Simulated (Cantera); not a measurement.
What does this Cantera script print?

```python
import numpy as np
import cantera as ct

gas_names = """
    F FO FO2 F2 F2O FS2F,fluorodisu H HF HOF HO2 HSO3F H2 H2F2 H2O H2O2 H2S H2SO4 H3F3 H4F4 H5F5 H6F6
    H7F7 O OH O2 O3 S SF SF2 SF3 SF4 SF5 SF6 SH SO SOF2 SO2 SO2F2 SO3 S2 S2F2,thiothiony S2O S8
""".split()
cond_names = """
    H2O(s) H2O(L) H2SO4(L) S(cr1) S(cr2) S(L)
""".split()


# ... load() reads the species with a 1 bar reference pressure and builds the phases ...
atoms = {
    'HF': {'H': 1, 'F': 1},
    'SO2': {'S': 1, 'O': 2},
}
top_T = {}  # K; cautious upper limits of use, not melting points


# ... equilibrate(T, P, feed) seeds the gas with the atoms and calls Mixture.equilibrate('TP', solver="vcs", rtol=1e-11, max_steps=5000) ...
results = []
feed = {'HF': 1, 'SO2': 0.038}  # mol
T = 898.15  # K
P = 4400  # Pa
mix = equilibrate(T, P, feed)
results.append((T, P, feed, dict(zip(mix.species_names, mix.species_moles))))
print(gas.report(threshold=0.001))
for i in range(1, mix.n_phases):
    print(f"{mix.phase(i).name:16s} {mix.phase_moles(i):12.5e} mol")
```

Output:

```
       temperature   898.15 K
          pressure   4400 Pa
           density   0.012738 kg/m^3
  mean mol. weight   21.619 kg/kmol
   phase of matter   gas

                          1 kg             1 kmol
                     ---------------   ---------------
          enthalpy       -1.1815e+07       -2.5544e+08  J
   internal energy       -1.2161e+07        -2.629e+08  J
           entropy             10952        2.3677e+05  J/K
    Gibbs function       -2.1652e+07       -4.6809e+08  J
 heat capacity c_p            1419.5             30689  J/K
 heat capacity c_v            1034.9             22375  J/K

                      mass frac. Y      mole frac. X     chem. pot. / RT
                     ---------------   ---------------   ---------------
                HF           0.89152           0.96339           -62.086
               SO2           0.10847          0.036608           -78.383
     [  +41 minor]        7.0198e-06        3.4182e-06

H2SO4(L)          0.00000e+00 mol
S(L)              0.00000e+00 mol
```

Method: chemical equilibrium by Gibbs-energy minimisation in Cantera with the NASA 1993 tables (ideal gas, pure condensed phases).
